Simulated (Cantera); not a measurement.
What does this Cantera script print?

```python
import numpy as np
import cantera as ct

gas_names = """
    C CCL CCLF3 CCL2 CCL2F2 CCL3 CCL3F CCL4 CF CF2 CF3 CF4 CH CHCL CHCLF2 CHCL2F CHCL3 CHF3 CH2 CH2CLF
    CH2CL2 CH2F2 CH3 CH3CL CH3F CH4 C2 C2CL2 C2CL4 C2CL6 C2F2 C2F4 C2H C2HCL C2HF C2H2,acetylene
    C2H2,vinylidene C2H3,vinyl C2H4 C2H5 C2H6 C3 C3H3,propargyl C3H4,allene C3H4,propyne C3H4,cyclo-
    C3H5,allyl C3H6,propylene C3H6,cyclo- C3H7,n-propyl C3H7,i-propyl C3H8 C4 C4H2 C4H4,1,3-cyclo-
    C4H6,butadiene C4H6,2-butyne C4H6,cyclo- C4H8,1-butene C4H8,cis2-buten C4H8,tr2-butene
    C4H8,isobutene C4H8,cyclo- C4H9,n-butyl C4H9,i-butyl C4H9,s-butyl C4H9,t-butyl C4H10,isobutane
    C4H10,n-butane C5 C5H6,1,3cyclo- C5H8,cyclo- C5H10,1-pentene C5H10,cyclo- C5H11,pentyl
    C5H11,t-pentyl C5H12,n-pentane C5H12,i-pentane CH3C(CH3)2CH3 C6H2 C6H5,phenyl C6H6 C6H10,cyclo-
    C6H12,1-hexene C6H12,cyclo- C6H13,n-hexyl C7H7,benzyl C7H8 C7H14,1-heptene C7H15,n-heptyl
    C7H16,n-heptane C8H8,styrene C8H10,ethylbenz C8H16,1-octene C8H17,n-octyl C8H18,isooctane
    C8H18,n-octane C9H19,n-nonyl C10H8,naphthale C10H21,n-decyl C12H9,o-bipheny C12H10,bipheny CL CLF
    CLF3 CL2 F F2 H HCL HF H2 H2F2 H3F3 H4F4 H5F5 H6F6 H7F7
""".split()
cond_names = """
    C(gr) C6H6(L) C7H8(L) C8H18(L),n-octa
""".split()


def load(file, names, dense=False):
    # The tables refer to 1 bar. Condensed volumes are neglected.
    table = {s.name: s for s in ct.Species.list_from_file(file)}
    out = []
    for n in names:
        d = dict(table[n].input_data)
        d["thermo"] = dict(d["thermo"], **{"reference-pressure": 1e5})
        if dense:
            d["equation-of-state"] = {"model": "constant-volume", "density": "1e6 g/cm^3"}
        out.append(ct.Species.from_dict(d))
    return out


gas = ct.Solution(thermo="ideal-gas", species=load("nasa_gas.yaml", gas_names))
cond = {s.name: ct.Solution(thermo="fixed-stoichiometry", species=[s], name=s.name)
        for s in load("nasa_condensed.yaml", cond_names, dense=True)}
atoms = {
    'CH3Cl': {'C': 1, 'H': 3, 'CL': 1},
    'F2': {'F': 2},
}
top_T = {'C(gr)': 4500}  # K; cautious upper limits of use, not melting points


def equilibrate(T, P, feed):
    n = {}
    for name, mol in feed.items():
        for a, k in atoms[name].items():
            n[a] = n.get(a, 0.0) + k * mol
    gas.TPX = T, P, n
    mass = sum(n.values()) * gas.mean_molecular_weight
    gas.equilibrate("TP")
    valid = [c for c in cond.values() if c.min_temp <= T <= top_T.get(c.name, c.max_temp)]
    mix = ct.Mixture([(gas, mass / gas.mean_molecular_weight)] + [(c, 0.0) for c in valid])
    mix.T, mix.P = T, P
    mix.equilibrate("TP", solver="vcs", rtol=1e-11, max_steps=5000)
    return mix


results = []
T = 3300  # K
P = 1333.22  # Pa
for m in [0.044, 0.071, 0.11, 0.18, 0.3, 0.48, 0.77, 1.2, 2]:
    feed = {'CH3Cl': 1, 'F2': m}  # mol
    mix = equilibrate(T, P, feed)
    results.append((T, P, feed, dict(zip(mix.species_names, mix.species_moles))))
    x = sorted(zip(gas.X, gas.species_names), reverse=True)
    print(f"T = {T:g} K  P = {P:g} Pa  n(F2) = {m:g} mol  gas = {mix.phase_moles(0):.4g} mol")
    print("   x: " + "  ".join(f"{s} {v:.3e}" for v, s in x if v > 0.0001))
    print("   condensed (mol): " + ("  ".join(f"{mix.phase(i).name} {mix.phase_moles(i):.4g}"
          for i in range(1, mix.n_phases) if mix.phase_moles(i) > 1e-12) or "none"))
```

Output:

```
T = 3300 K  P = 1333.22 Pa  n(F2) = 0.044 mol  gas = 4.176 mol
   x: H 6.005e-01  CL 2.197e-01  C3 5.707e-02  H2 3.603e-02  C 2.604e-02  HCL 1.969e-02  HF 1.775e-02  C2 1.200e-02  C2H 5.475e-03  F 3.004e-03  C2H2,acetylene 1.297e-03  C5 6.270e-04  CF 3.123e-04  C4 2.166e-04  CH 1.636e-04
   condensed (mol): none
T = 3300 K  P = 1333.22 Pa  n(F2) = 0.071 mol  gas = 4.191 mol
   x: H 5.902e-01  CL 2.192e-01  C3 5.686e-02  H2 3.481e-02  HF 2.847e-02  C 2.600e-02  HCL 1.931e-02  C2 1.197e-02  C2H 5.368e-03  F 4.901e-03  C2H2,acetylene 1.250e-03  C5 6.231e-04  CF 5.089e-04  C4 2.155e-04  CH 1.606e-04
   condensed (mol): none
T = 3300 K  P = 1333.22 Pa  n(F2) = 0.11 mol  gas = 4.214 mol
   x: H 5.755e-01  CL 2.185e-01  C3 5.655e-02  HF 4.369e-02  H2 3.309e-02  C 2.596e-02  HCL 1.876e-02  C2 1.193e-02  F 7.714e-03  C2H 5.215e-03  C2H2,acetylene 1.184e-03  CF 7.996e-04  C5 6.175e-04  C4 2.139e-04  CH 1.563e-04
   condensed (mol): none
T = 3300 K  P = 1333.22 Pa  n(F2) = 0.18 mol  gas = 4.254 mol
   x: H 5.495e-01  CL 2.172e-01  HF 7.028e-02  C3 5.598e-02  H2 3.016e-02  C 2.587e-02  HCL 1.781e-02  F 1.300e-02  C2 1.184e-02  C2H 4.945e-03  CF 1.342e-03  C2H2,acetylene 1.072e-03  C5 6.071e-04  C4 2.111e-04  CH 1.488e-04
   condensed (mol): none
T = 3300 K  P = 1333.22 Pa  n(F2) = 0.3 mol  gas = 4.327 mol
   x: H 5.060e-01  CL 2.148e-01  HF 1.135e-01  C3 5.494e-02  C 2.571e-02  H2 2.558e-02  F 2.280e-02  HCL 1.622e-02  C2 1.170e-02  C2H 4.498e-03  CF 2.340e-03  C2H2,acetylene 8.979e-04  C5 5.885e-04  C4 2.059e-04  CH 1.361e-04
   condensed (mol): none
T = 3300 K  P = 1333.22 Pa  n(F2) = 0.48 mol  gas = 4.445 mol
   x: H 4.438e-01  CL 2.110e-01  HF 1.725e-01  C3 5.324e-02  F 3.948e-02  C 2.544e-02  H2 1.968e-02  HCL 1.397e-02  C2 1.145e-02  CF 4.011e-03  C2H 3.863e-03  C2H2,acetylene 6.765e-04  C5 5.583e-04  C4 1.974e-04  CH 1.182e-04
   condensed (mol): none
T = 3300 K  P = 1333.22 Pa  n(F2) = 0.77 mol  gas = 4.664 mol
   x: H 3.530e-01  HF 2.507e-01  CL 2.036e-01  F 7.217e-02  C3 5.004e-02  C 2.492e-02  H2 1.245e-02  C2 1.099e-02  HCL 1.072e-02  CF 7.181e-03  C2H 2.948e-03  C5 5.035e-04  C2H2,acetylene 4.106e-04  C4 1.817e-04
   condensed (mol): none
T = 3300 K  P = 1333.22 Pa  n(F2) = 1.2 mol  gas = 5.085 mol
   x: HF 3.241e-01  H 2.446e-01  CL 1.897e-01  F 1.346e-01  C3 4.419e-02  C 2.391e-02  CF 1.285e-02  C2 1.012e-02  HCL 6.924e-03  H2 5.980e-03  C2H 1.881e-03  C5 4.093e-04  C2H2,acetylene 1.816e-04  CF2 1.786e-04  C4 1.540e-04
   condensed (mol): none
T = 3300 K  P = 1333.22 Pa  n(F2) = 2 mol  gas = 6.197 mol
   x: HF 3.475e-01  F 2.732e-01  CL 1.583e-01  H 1.293e-01  C3 3.204e-02  CF 2.343e-02  C 2.148e-02  C2 8.165e-03  HCL 3.053e-03  H2 1.669e-03  C2H 8.020e-04  CF2 6.606e-04  C5 2.395e-04  C4 1.003e-04
   condensed (mol): none
```

Method: chemical equilibrium by Gibbs-energy minimisation in Cantera with the NASA 1993 tables (ideal gas, pure condensed phases). The tables' values for CCl are old estimates; treat these amounts as uncertain.
